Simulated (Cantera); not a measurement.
Charge: 1 mol SiC, a varied amount of Si, 9.4 mol H2, held at 100 Torr.

These are equilibrium values from Cantera (NASA tables, ideal gas, pure condensed phases), not measurements of a reactor. Candidate condensed phases: C, C6H6, C7H8, C8H18, Si, SiC; 87 gas species. Mutual solubility and eutectic melting of coexisting phases are not modelled. Kinetics and transport are ignored.

Stable condensed phases, one row left out:

```
T in °C \ n(Si) in mol
         0.023 0.062   0.1  0.14  0.18  0.22  0.26
   2500      A     A     A     A     A     A     A
   2350      B     B     B     B     B     B     B
   2200      B     B     B     B     B     B     B
   2050      B     B     B     C     C     C     C
   1900      B     C     C     C     C     C     C
   1600      C     C     C     C     C     C     C
   1450      C     C     C     C     C     C     C
   1300      C     C     C     C     C     C     C
   1150      C     C     C     C     C     C     C
```

A: gas only; B: SiC; C: Si + SiC.

### Question
Give the row for 1750 °C.

### Answer
0.023: Si + SiC; 0.062: Si + SiC; 0.1: Si + SiC; 0.14: Si + SiC; 0.18: Si + SiC; 0.22: Si + SiC; 0.26: Si + SiC.
